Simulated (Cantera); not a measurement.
Source: NASA polynomial tables (part measured, part estimated), evaluated in Cantera. Values are per mole of reaction as written; species without (g) are pure solids or liquids, kept so even where they would boil at 1 bar. NbO: taken at fixed stoichiometry.

2 N2O(g) + Nb = NbO2(g) + 4 N(g), with ΔH° = 1527.6 kJ and ΔS° = 409.8 J/K at 300 K.

### Question
How far is the shortcut ΔG° ≈ ΔH°(300 K) − T·ΔS°(300 K) from the full temperature-dependent value at 475, 575, 675, 775, 875, 975, 1075, 1175, 1275, 1375, 1475 K?

### Answer
| T (K) | shortcut (kJ) | full (kJ) | difference (kJ) | difference in log10 K |
|---|---|---|---|---|
| 475 | 1332.9 | 1332.0 | 1.0 | -0.10 |
| 575 | 1291.9 | 1289.9 | 2.1 | -0.19 |
| 675 | 1250.9 | 1247.5 | 3.4 | -0.26 |
| 775 | 1210.0 | 1205.1 | 4.9 | -0.33 |
| 875 | 1169.0 | 1162.5 | 6.5 | -0.39 |
| 975 | 1128.0 | 1119.9 | 8.1 | -0.43 |
| 1075 | 1087.0 | 1077.3 | 9.7 | -0.47 |
| 1175 | 1046.0 | 1034.8 | 11.3 | -0.50 |
| 1275 | 1005.1 | 992.2 | 12.9 | -0.53 |
| 1375 | 964.1 | 949.6 | 14.4 | -0.55 |
| 1475 | 923.1 | 907.2 | 15.9 | -0.56 |
The shortcut ignores the heat-capacity change of the reaction.
